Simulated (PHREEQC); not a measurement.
PHREEQC input (ion-association model, wateq4f.dat):

```
SOLUTION 1
  temp 90
  units mmol/kgw
  pH 7 charge
  Si 2
  F 12.032
  Na 4
  K 0.032
END
```

Output (species under 1e-08 mol/kgw left out):

```
Initial solution 1.

-----------------------------Solution composition------------------------------

	Elements           Molality       Moles

	F                 1.203e-02   1.203e-02
	K                 3.200e-05   3.200e-05
	Na                4.000e-03   4.000e-03
	Si                2.000e-03   2.000e-03

----------------------------Description of solution----------------------------

                                       pH  =   3.473      Charge balance
                                       pe  =   4.000
                        Activity of water  =   1.000
                 Ionic strength (mol/kgw)  =   4.770e-03
                       Mass of water (kg)  =   1.000e+00
                 Total alkalinity (eq/kg)  =  -8.000e-03
                       Temperature (°C)  =  90.00
                  Electrical balance (eq)  =   3.690e-12
 Percent error, 100*(Cat-|An|)/(Cat+|An|)  =   0.00
                               Iterations  =  15
                                  Total H  = 1.110254e+02
                                  Total O  = 5.551269e+01

----------------------------Distribution of species----------------------------

                                               Log       Log       Log    mole V
   Species          Molality    Activity  Molality  Activity     Gamma  cm³/mol

   H+              3.638e-04   3.369e-04    -3.439    -3.473    -0.033      0.00
   H2O             5.551e+01   9.997e-01     1.744    -0.000     0.000     18.66
F             1.203e-02
   HF              6.011e-03   6.017e-03    -2.221    -2.221     0.000     (0)
   F-              3.539e-03   3.248e-03    -2.451    -2.488    -0.037     (0)
   SiF6-2          3.809e-04   2.730e-04    -3.419    -3.564    -0.145     (0)
   HF2-            8.807e-05   8.082e-05    -4.055    -4.092    -0.037     (0)
   H2F2            7.007e-06   7.015e-06    -5.154    -5.154     0.000     (0)
   NaF             6.852e-06   6.859e-06    -5.164    -5.164     0.000     (0)
K             3.200e-05
   K+              3.200e-05   2.937e-05    -4.495    -4.532    -0.037     (0)
Na            4.000e-03
   Na+             3.993e-03   3.671e-03    -2.399    -2.435    -0.037     (0)
   NaF             6.852e-06   6.859e-06    -5.164    -5.164     0.000     (0)
Si            2.000e-03
   H4SiO4          1.619e-03   1.621e-03    -2.791    -2.790     0.000     (0)
   SiF6-2          3.809e-04   2.730e-04    -3.419    -3.564    -0.145     (0)

------------------------------Saturation indices-------------------------------

  Phase               SI** log IAP   log K(363 K,   1 atm)

  Chalcedony        0.14     -2.79   -2.93  SiO2
  Cristobalite      0.08     -2.79   -2.87  SiO2
  H2(g)           -14.95    -18.33   -3.38  H2
  H2O(g)           -0.13     -0.00    0.13  H2O
  O2(g)           -35.39    -38.51   -3.11  O2
  Quartz            0.40     -2.79   -3.19  SiO2
  Silicagel        -0.35     -2.79   -2.44  SiO2
  SiO2(a)          -0.52     -2.79   -2.27  SiO2

**For a gas, SI = log10(fugacity). Fugacity = pressure * phi / 1 atm.
  For ideal gases, phi = 1.
```

This is a speciation only: nothing precipitates in the calculation. The solution is supersaturated, for example in Quartz (slow to form), Chalcedony (slow to form), so a real one may precipitate; this is no full list. Complexes and solids missing from the database can't appear. Constants without temperature data keep their 25 °C values here. SiF6-2 is the database's only silicon fluoride. Rows of some solids may be left out of the saturation table. The pe isn't typed and stays at its default of 4, so the indices of metals, sulfur and redox gases mean little. Solids whose constants lack an enthalpy keep their 25 °C log K in the table.
